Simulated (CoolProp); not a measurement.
A single-stage vapour-compression cycle with R1123: evaporating at 253.15 K (dew point), condensing at 276.15 K (bubble point), superheat 0 K, subcooling 2 K, compressor efficiency 0.8, no pressure losses. Each further row changes one setting.

Model: reference Helmholtz-energy equation of state, Akasaka 2020, in CoolProp.

| case | cooling COP | pressure ratio | discharge temperature (K) | refrigerating effect (kJ/kg) | volumetric capacity (kJ/m³) |
|---|---|---|---|---|---|
| as stated | 7.78 | 2.06 | 287.3 | 162 | 4140 |
| evaporating temperature 258.15 K | ? | 1.74 | 284.6 | 164 | 4950 |
| condensing temperature 271.15 K | 10.2 | 1.78 | 280.1 | 169 | 4320 |
| subcooling 7 K | ? | 2.06 | 287.3 | 169 | 4320 |
| superheat 10 K | 7.73 | 2.06 | 297.4 | ? | 4120 |
| compressor efficiency 0.7 | 6.81 | 2.06 | ? | 162 | 4140 |

Problem. Complete the blanks.

Solution. 
- evaporating temperature 258.15 K, cooling COP: 10.4
- subcooling 7 K, cooling COP: 8.14
- superheat 10 K, refrigerating effect (kJ/kg): 171
- compressor efficiency 0.7, discharge temperature (K): 290.2
